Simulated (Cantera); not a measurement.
## Reactions in the system C-Cl-H

Cantera with NASA thermochemical tables; ideal gases at 1 bar, condensed phases pure. Values are per mole of reaction as written; species without (g) are pure solids or liquids, kept so even where they would boil at 1 bar.

3 C + 3 CH2Cl2(g) = 2 CHCl3(g) + 2 C2H2(g)

```json
[
 {"T (K)": "300", "ΔH° (kJ)": "536.8", "ΔS° (J/K)": "164.9", "ΔG° (kJ)": "487.4", "log10 K": "-84.85"},
 {"T (K)": "1323", "ΔH° (kJ)": "549.2", "ΔS° (J/K)": "191.6", "ΔG° (kJ)": "295.8", "log10 K": "-11.68"},
 {"T (K)": "1398", "ΔH° (kJ)": "549.0", "ΔS° (J/K)": "191.4", "ΔG° (kJ)": "281.4", "log10 K": "-10.51"},
 {"T (K)": "1473", "ΔH° (kJ)": "548.7", "ΔS° (J/K)": "191.2", "ΔG° (kJ)": "267.0", "log10 K": "-9.47"},
 {"T (K)": "1548", "ΔH° (kJ)": "548.4", "ΔS° (J/K)": "191.0", "ΔG° (kJ)": "252.7", "log10 K": "-8.53"},
 {"T (K)": "1623", "ΔH° (kJ)": "548.0", "ΔS° (J/K)": "190.7", "ΔG° (kJ)": "238.4", "log10 K": "-7.67"},
 {"T (K)": "1698", "ΔH° (kJ)": "547.6", "ΔS° (J/K)": "190.5", "ΔG° (kJ)": "224.1", "log10 K": "-6.89"},
 {"T (K)": "1773", "ΔH° (kJ)": "547.1", "ΔS° (J/K)": "190.2", "ΔG° (kJ)": "209.8", "log10 K": "-6.18"},
 {"T (K)": "1848", "ΔH° (kJ)": "546.6", "ΔS° (J/K)": "190.0", "ΔG° (kJ)": "195.6", "log10 K": "-5.53"},
 {"T (K)": "1923", "ΔH° (kJ)": "546.1", "ΔS° (J/K)": "189.7", "ΔG° (kJ)": "181.3", "log10 K": "-4.93"}
]
```

4 H(g) + C2H4(g) = 2 CH4(g)

| T (K) | ΔH° (kJ) | ΔS° (J/K) | ΔG° (kJ) | log10 K |
|---|---|---|---|---|
| 300 | -1073.8 | -305.8 | -982.1 | 170.99 |
| 1323 | -1113.1 | -370.0 | -623.6 | 24.62 |
| 1398 | -1114.3 | -370.9 | -595.8 | 22.26 |
| 1473 | -1115.4 | -371.7 | -567.9 | 20.14 |
| 1548 | -1116.4 | -372.3 | -540.0 | 18.22 |
| 1623 | -1117.2 | -372.8 | -512.1 | 16.48 |
| 1698 | -1117.8 | -373.2 | -484.1 | 14.89 |
| 1773 | -1118.3 | -373.5 | -456.1 | 13.44 |
| 1848 | -1118.6 | -373.6 | -428.1 | 12.10 |
| 1923 | -1118.8 | -373.8 | -400.1 | 10.87 |
